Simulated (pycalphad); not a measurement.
CALPHAD calculation (pycalphad, COST 507 light-alloy database (1999)), 1 atm. The database dates from 1999; later assessments differ in places, in temperatures and in the compounds included. Phase fractions are per mole of atoms.

Question: Give the equilibrium state of Mg-9.6Cu-11.73Si (at.%) at 427 °C.

Answer: HCP_A3, fraction 0.360, with 0.02 Cu, <0.01 Si at.%; MG2SI, fraction 0.352, with no Cu, 33.3 Si at.%; CUMG2, fraction 0.288, with 33.3 Cu, no Si at.%.

Question: Give the equilibrium state of Mg-9.6Cu-11.73Si (at.%) at 627 °C.

Answer: LIQUID, fraction 0.734, with 13.1 Cu, 3.9 Si at.%; MG2SI, fraction 0.266, with no Cu, 33.3 Si at.%.

Database names, with the compositions (at.%) that they take in these runs: MG2SI: Mg 67 Si 33; CUMG2: Mg 67 Cu 33. HCP_A3 is hcp. An entry "none" or "no" means that the model of the phase leaves that element out.
